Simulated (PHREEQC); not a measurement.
Part of a PHREEQC output (ion-association model, phreeqc.dat) (species under 1e-09 mol/kgw left out):

```
Initial solution 1.

-----------------------------Solution composition------------------------------

	Elements           Molality       Moles

	F                 5.900e-02   5.900e-02
	N(-3)             2.800e-02   2.800e-02
	P                 2.200e-02   2.200e-02
	Si                5.000e-04   5.000e-04

----------------------------Description of solution----------------------------

                                       pH  =   2.565      Charge balance
                                       pe  =   4.000
    Specific Conductance (µS/cm,  25°C)  = 3873
                        Density (g/cm³)  =   0.99899
                               Volume (L)  =   1.00484
                        Activity of water  =   0.998
                 Ionic strength (mol/kgw)  =   3.162e-02
                       Mass of water (kg)  =   1.000e+00
                 Total alkalinity (eq/kg)  =  -5.300e-02
                       Temperature (°C)  =  25.00
                  Electrical balance (eq)  =  -9.796e-12
 Percent error, 100*(Cat-|An|)/(Cat+|An|)  =  -0.00
                               Iterations  =  12
                                  Total H  = 1.112194e+02
                                  Total O  = 5.559422e+01

----------------------------Distribution of species----------------------------

                                               Log       Log       Log    mole V
   Species          Molality    Activity  Molality  Activity     Gamma  cm³/mol

   H+              3.124e-03   2.725e-03    -2.505    -2.565    -0.059      0.00
   H2O             5.551e+01   9.982e-01     1.744    -0.001     0.000     18.07
F             5.900e-02
   HF              4.046e-02   4.075e-02    -1.393    -1.390     0.003     12.50
   F-              1.186e-02   9.973e-03    -1.926    -2.001    -0.075     -1.18
   HF2-            1.841e-03   1.559e-03    -2.735    -2.807    -0.072     22.20
   SiF6-2          5.000e-04   2.619e-04    -3.301    -3.582    -0.281     43.12
N(-3)         2.800e-02
   NH4+            2.800e-02   2.334e-02    -1.553    -1.632    -0.079     18.08
   NH3             4.845e-09   4.881e-09    -8.315    -8.312     0.003     24.42
P             2.200e-02
   H2PO4-          1.642e-02   1.401e-02    -1.785    -1.854    -0.069     33.38
   H3PO4           5.579e-03   5.620e-03    -2.253    -2.250     0.003     47.41
   HPO4-2          6.094e-07   3.193e-07    -6.215    -6.496    -0.281      7.26
Si            5.000e-04
   SiF6-2          5.000e-04   2.619e-04    -3.301    -3.582    -0.281     43.12

------------------------------Saturation indices-------------------------------

  Phase               SI** log IAP   log K(298 K,   1 atm)

  Chalcedony       -7.95    -11.50   -3.55  SiO2
  H2(g)           -13.18    -16.28   -3.10  H2
  H2O(g)           -1.50     -0.00    1.50  H2O
  NH3(g)          -10.11     -8.31    1.80  NH3
  O2(g)           -56.93    -59.82   -2.89  O2
  Quartz           -7.52    -11.50   -3.98  SiO2
  SiO2(a)          -8.79    -11.50   -2.71  SiO2

**For a gas, SI = log10(fugacity). Fugacity = pressure * phi / 1 atm.
  For ideal gases, phi = 1.
```

Problem. What share of the F does its main species hold, and what mean charge does dissolved F carry?

Solution. HF holds 69 % of the F; over all its species the charge per F is -0.25.

Precipitation was switched off in this run. SiF6-2 is the database's only silicon fluoride. Rows of some solids may be left out of the saturation table. The pe isn't typed and stays at its default of 4, so the indices of metals, sulfur and redox gases mean little. The printed conductance leaves out ions that have no diffusion coefficient in the database.
